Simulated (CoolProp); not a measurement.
The fluid at 376.63 K and 1.93 MPa flows at 8.3 m/s in a round tube of 1 mm bore and 0.25 µm roughness, fully developed (64/Re and Nu = 3.66 if laminar; Colebrook and Gnielinski if turbulent). The same conditions are run with several fluids, on thermodynamics alone (safety and materials aside).

The numbers come from the reference Helmholtz-energy equation of state of each fluid (R407C: Lemmon 2003; nitrogen: Span 2000; C3F8 (R218): Lemmon 2006; CHF3 (R23): Penoncello 2003; R410A: Lemmon 2003) in CoolProp. Blends and air are pseudo-pure fits.

Rank R407C, nitrogen, C3F8 (R218), CHF3 (R23), R410A by Reynolds number, highest first.

C3F8 (R218) (70100), R407C (31400), R410A (24700), CHF3 (R23) (20500), nitrogen (6650)

```tsv
fluid	Darcy friction factor	pressure drop (Pa/m)	heat-transfer coefficient (W/(m² K))	mass flow (kg/h)
R407C	0.0239	50900	1760	1.45
nitrogen	0.0348	20600	672	0.403
C3F8 (R218)	0.0204	103000	3350	3.42
CHF3 (R23)	0.0263	41800	1180	1.08
R410A	0.0252	43700	1440	1.18
```

Transport values come from each fluid's own correlations; those of C3F8 (R218) are estimates that may be off by 10 % or more.
